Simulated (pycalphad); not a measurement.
An equivalent pycalphad script:

```python
from pycalphad import Database, equilibrium, calculate, variables as v
import numpy as np
db = Database('COST507.tdb')
comps = ['SI', 'TI', 'VA']
phases = ['BCC_A2', 'DIAMOND_A4', 'HCP_A3', 'LIQUID', 'SI2TI', 'SI3TI5', 'SI4TI5', 'SITI', 'SITI3']
eq = equilibrium(db, comps, phases, {v.X('TI'): 0.648, v.T: np.arange(2600, 499, -50), v.P: 101325, v.N: 1}, output=['HM', 'SM'])
```

Source of the numbers: pycalphad with the COST 507 light-alloy database (1999); pressure 1 atm. The data set is of 1999 and partly superseded. Amounts are mole fractions of atoms. Kinetics are ignored, which matters at the lower temperatures.

Results at three of the temperatures:

```
T = 1900.00 K, P = 101325 Pa, N = 1 mol of atoms
G = -171812 J/mol, H = -16498 J/mol, S = 81.74 J/(mol K)  (SER reference)
chemical potentials (J/mol): Si -261472, Ti -123108
phase             fraction      x(Si)      x(Ti)
SI3TI5              0.9187     0.3661     0.6339
LIQUID              0.0813     0.1924     0.8076
```

```
T = 1450.00 K, P = 101325 Pa, N = 1 mol of atoms
G = -137370 J/mol, H = -34076 J/mol, S = 71.24 J/(mol K)  (SER reference)
chemical potentials (J/mol): Si -245691, Ti -78530
phase             fraction      x(Si)      x(Ti)
SI3TI5              0.9784     0.3589     0.6411
BCC_A2              0.0216     0.0374     0.9626
```

```
T = 500.00 K, P = 101325 Pa, N = 1 mol of atoms
G = -83164 J/mol, H = -63664 J/mol, S = 39.00 J/(mol K)  (SER reference)
chemical potentials (J/mol): Si -199281, Ti -20087
phase             fraction      x(Si)      x(Ti)
SI3TI5              0.8162     0.3750     0.6250
SITI3               0.1838     0.2500     0.7500
```

Changes of the phase set, refined by bisection:

| T (°C) | phases above | phases below |
|---|---|---|
| 2109.9 | liquid | liquid + SI3TI5 |
| 1339.8 | liquid + SI3TI5 | bcc + SI3TI5 |
| 1170.1 | bcc + SI3TI5 | SI3TI5 + SITI3 |

Database names, with the compositions (at.%) that they take in these runs: SI3TI5: Ti 63 Si 36; SITI3: Ti 75 Si 25. BCC_A2 is bcc.
